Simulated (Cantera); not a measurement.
An isothermal, constant-pressure homogeneous reactor starts with C2H6 : O2 : N2 = 0.0026 : 0.012 : 1 (molar parts), at 1250 K and 8.00 bar.

Cantera simulation using GRI-Mech 3.0 (53 species, 325 reactions); the numbers are that mechanism's predictions, not measurements.

One state of this run: x C2H6 = <1e-12; x O2 = 0.00285; x HO2 = 4.24e-10; x CO2 = 0.00512; x C2H2 = <1e-12; x CH4 = <1e-12; x NO = 6.84e-8. x: mole fraction; the columns are a selection and need not sum to one.

### Question
Which value of t (s) does it belong to?
(A) 12.5
(B) 0.000383
(C) 6.00e-6
(D) 0.0245

### Answer
A, 12.5
